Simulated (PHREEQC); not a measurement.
PHREEQC input (ion-association model, phreeqc.dat):

```
SOLUTION 1
  temp 25
  units mol/kgw
  pH 7 charge
  S(6) 0.0097
  Na 0.0149
  P 0.0018
  Cl 0.0016
END
```

Output:

```
Initial solution 1.

-----------------------------Solution composition------------------------------

	Elements           Molality       Moles

	Cl                1.600e-03   1.600e-03
	Na                1.490e-02   1.490e-02
	P                 1.800e-03   1.800e-03
	S(6)              9.700e-03   9.700e-03

----------------------------Description of solution----------------------------

                                       pH  =   2.342      Charge balance
                                       pe  =   4.000
    Specific Conductance (µS/cm,  25°C)  = 3472
                        Density (g/cm³)  =   0.99828
                               Volume (L)  =   1.00324
                        Activity of water  =   0.999
                 Ionic strength (mol/kgw)  =   2.714e-02
                       Mass of water (kg)  =   1.000e+00
                 Total alkalinity (eq/kg)  =  -7.900e-03
                       Temperature (°C)  =  25.00
                  Electrical balance (eq)  =  -3.087e-12
 Percent error, 100*(Cat-|An|)/(Cat+|An|)  =  -0.00
                               Iterations  =   9
                                  Total H  = 1.110239e+02
                                  Total O  = 5.555222e+01

----------------------------Distribution of species----------------------------

                                               Log       Log       Log    mole V
   Species          Molality    Activity  Molality  Activity     Gamma  cm³/mol

   H+              5.182e-03   4.550e-03    -2.285    -2.342    -0.057      0.00
   OH-             2.616e-12   2.223e-12   -11.582   -11.653    -0.071     -3.95
   H2O             5.551e+01   9.994e-01     1.744    -0.000     0.000     18.07
Cl            1.600e-03
   Cl-             1.600e-03   1.363e-03    -2.796    -2.866    -0.070     18.20
H(0)          2.913e-16
   H2              1.456e-16   1.466e-16   -15.837   -15.834     0.003     28.61
Na            1.490e-02
   Na+             1.461e-02   1.253e-02    -1.835    -1.902    -0.067     -1.29
   NaSO4-          2.908e-04   2.504e-04    -3.536    -3.601    -0.065     14.91
   NaHPO4-         3.815e-10   3.285e-10    -9.418    -9.484    -0.065     35.45
   NaOH            2.769e-24   2.786e-24   -23.558   -23.555     0.003     (0)
O(0)          0.000e+00
   O2              0.000e+00   0.000e+00   -60.715   -60.713     0.003     30.40
P             1.800e-03
   H2PO4-          1.144e-03   9.851e-04    -2.942    -3.007    -0.065     33.36
   H3PO4           6.558e-04   6.599e-04    -3.183    -3.181     0.003     47.41
   HPO4-2          2.472e-08   1.344e-08    -7.607    -7.872    -0.265      7.21
   NaHPO4-         3.815e-10   3.285e-10    -9.418    -9.484    -0.065     35.45
   PO4-3           5.573e-18   1.332e-18   -17.254   -17.876    -0.622    -22.14
S(6)          9.700e-03
   SO4-2           7.347e-03   3.986e-03    -2.134    -2.399    -0.266     15.01
   HSO4-           2.062e-03   1.763e-03    -2.686    -2.754    -0.068     40.40
   NaSO4-          2.908e-04   2.504e-04    -3.536    -3.601    -0.065     14.91

------------------------------Saturation indices-------------------------------

  Phase               SI** log IAP   log K(298 K,   1 atm)

  H2(g)           -12.73    -15.83   -3.10  H2
  H2O(g)           -1.50     -0.00    1.50  H2O
  Halite           -6.34     -4.77    1.57  NaCl
  O2(g)           -57.82    -60.71   -2.89  O2

**For a gas, SI = log10(fugacity). Fugacity = pressure * phi / 1 atm.
  For ideal gases, phi = 1.
```

Precipitation was switched off in this run. Complexes and solids missing from the database can't appear. Rows of some solids may be left out of the saturation table. The pe isn't typed and stays at its default of 4, so the indices of metals, sulfur and redox gases mean little.
